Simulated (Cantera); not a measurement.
Input (Python, Cantera) and output of one run.

```python
import numpy as np
import cantera as ct

gas_names = [...]  # 109 gases of nasa_gas.yaml made of C, Cl, H, Si
cond_names = """
    C(gr) C6H6(L) C7H8(L) C8H18(L),n-octa Si(cr) Si(L) SiC(b)
""".split()


# ... load() reads the species with a 1 bar reference pressure and builds the phases ...
atoms = {
    'SiCl4': {'Si': 1, 'CL': 4},
    'C2H4': {'C': 2, 'H': 4},
    'H2': {'H': 2},
}
top_T = {'C(gr)': 4500, 'SiC(b)': 3050}  # K; cautious upper limits of use, not melting points


# ... equilibrate(T, P, feed) seeds the gas with the atoms and calls Mixture.equilibrate('TP', solver="gibbs", rtol=1e-10, max_steps=50000) ...
results = []
P = 13332.2  # Pa
for T in [998, 1048, 1098, 1148, 1198, 1248, 1298, 1348, 1398, 1448]:
    for m in [0.08, 0.11, 0.15, 0.21, 0.28, 0.39, 0.53, 0.73]:
        feed = {'SiCl4': 1, 'C2H4': m, 'H2': 300}  # mol
        mix = equilibrate(T, P, feed)
        results.append((T, P, feed, dict(zip(mix.species_names, mix.species_moles))))

for T, P, feed, n in results:
    print(f"{T:7g} {feed['C2H4']:10.4g}  " + (" + ".join(c for c in cond_names if n.get(c, 0) > 1e-12) or "gas only"))
```

Output:

```
    998       0.08  Si(cr) + SiC(b)
    998       0.11  Si(cr) + SiC(b)
    998       0.15  Si(cr) + SiC(b)
    998       0.21  SiC(b)
    998       0.28  SiC(b)
    998       0.39  SiC(b)
    998       0.53  SiC(b)
    998       0.73  SiC(b)
   1048       0.08  Si(cr) + SiC(b)
   1048       0.11  Si(cr) + SiC(b)
   1048       0.15  Si(cr) + SiC(b)
   1048       0.21  Si(cr) + SiC(b)
   1048       0.28  SiC(b)
   1048       0.39  SiC(b)
   1048       0.53  SiC(b)
   1048       0.73  SiC(b)
   1098       0.08  Si(cr) + SiC(b)
   1098       0.11  Si(cr) + SiC(b)
   1098       0.15  Si(cr) + SiC(b)
   1098       0.21  Si(cr) + SiC(b)
   1098       0.28  Si(cr) + SiC(b)
   1098       0.39  SiC(b)
   1098       0.53  SiC(b)
   1098       0.73  SiC(b)
   1148       0.08  Si(cr) + SiC(b)
   1148       0.11  Si(cr) + SiC(b)
   1148       0.15  Si(cr) + SiC(b)
   1148       0.21  Si(cr) + SiC(b)
   1148       0.28  Si(cr) + SiC(b)
   1148       0.39  SiC(b)
   1148       0.53  SiC(b)
   1148       0.73  SiC(b)
   1198       0.08  Si(cr) + SiC(b)
   1198       0.11  Si(cr) + SiC(b)
   1198       0.15  Si(cr) + SiC(b)
   1198       0.21  Si(cr) + SiC(b)
   1198       0.28  Si(cr) + SiC(b)
   1198       0.39  Si(cr) + SiC(b)
   1198       0.53  SiC(b)
   1198       0.73  SiC(b)
   1248       0.08  Si(cr) + SiC(b)
   1248       0.11  Si(cr) + SiC(b)
   1248       0.15  Si(cr) + SiC(b)
   1248       0.21  Si(cr) + SiC(b)
   1248       0.28  Si(cr) + SiC(b)
   1248       0.39  Si(cr) + SiC(b)
   1248       0.53  SiC(b)
   1248       0.73  C(gr) + SiC(b)
   1298       0.08  Si(cr) + SiC(b)
   1298       0.11  Si(cr) + SiC(b)
   1298       0.15  Si(cr) + SiC(b)
   1298       0.21  Si(cr) + SiC(b)
   1298       0.28  Si(cr) + SiC(b)
   1298       0.39  Si(cr) + SiC(b)
   1298       0.53  SiC(b)
   1298       0.73  C(gr) + SiC(b)
   1348       0.08  Si(cr) + SiC(b)
   1348       0.11  Si(cr) + SiC(b)
   1348       0.15  Si(cr) + SiC(b)
   1348       0.21  Si(cr) + SiC(b)
   1348       0.28  Si(cr) + SiC(b)
   1348       0.39  Si(cr) + SiC(b)
   1348       0.53  SiC(b)
   1348       0.73  C(gr) + SiC(b)
   1398       0.08  Si(cr) + SiC(b)
   1398       0.11  Si(cr) + SiC(b)
   1398       0.15  Si(cr) + SiC(b)
   1398       0.21  Si(cr) + SiC(b)
   1398       0.28  Si(cr) + SiC(b)
   1398       0.39  Si(cr) + SiC(b)
   1398       0.53  SiC(b)
   1398       0.73  C(gr) + SiC(b)
   1448       0.08  Si(cr) + SiC(b)
   1448       0.11  Si(cr) + SiC(b)
   1448       0.15  Si(cr) + SiC(b)
   1448       0.21  Si(cr) + SiC(b)
   1448       0.28  Si(cr) + SiC(b)
   1448       0.39  Si(cr) + SiC(b)
   1448       0.53  SiC(b)
   1448       0.73  C(gr) + SiC(b)
```

Cantera equilibrium calculation (NASA polynomials, part measured and part estimated; ideal gas, pure solids and liquids). Mutual solubility and eutectic melting of coexisting phases are not modelled. The tables' values for SiCl3 are old estimates.
